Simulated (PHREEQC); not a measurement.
**Nickel, zinc or cadmium bath: an equilibrium model**

Consider water at 75 °C with 0.034 mol/kgw NiSO4, 0.0055 mol/kgw KCl and 0.00081 mol/kgw FeSO4. Closed to the air; pH follows from the charge balance.

Computed with PHREEQC (ion-association model, wateq4f.dat).

Give the saturation index SI = log(IAP/K) of Morenosite (NiSO4:7H2O), Melanterite (FeSO4:7H2O), before anything precipitates. Which could form?

Morenosite -2.25; Melanterite -4.20. All of them are undersaturated. (pH 5.61.)

Away from 25 °C the constants follow the database's enthalpies or fits; those with neither stay at their 25 °C values.
